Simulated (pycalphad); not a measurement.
All values are pycalphad results on the COST 507 light-alloy database (1999) (1 atm), not direct measurements. These are 1990s assessments: newer ones move some temperatures and phases. Kinetics are ignored, which matters at the lower temperatures.

Problem. How does the equilibrium phase assembly of Si-74.8Zr (at.%) change on cooling from 2527 °C to 247 °C?

Solution. 
```
T (°C)     phases above     phases below
------  ---------------  ---------------
2077.4           liquid  liquid + SI3ZR5
1927.0  liquid + SI3ZR5   liquid + SIZR2
1654.3   liquid + SIZR2    SIZR2 + SIZR3
```
Changes were sought between steps of 40 K, so a narrower field can be missed.

Database names, with the compositions (at.%) that they take in these runs: SI3ZR5: Zr 62 Si 38; SIZR2: Zr 67 Si 33; SIZR3: Zr 75 Si 25.
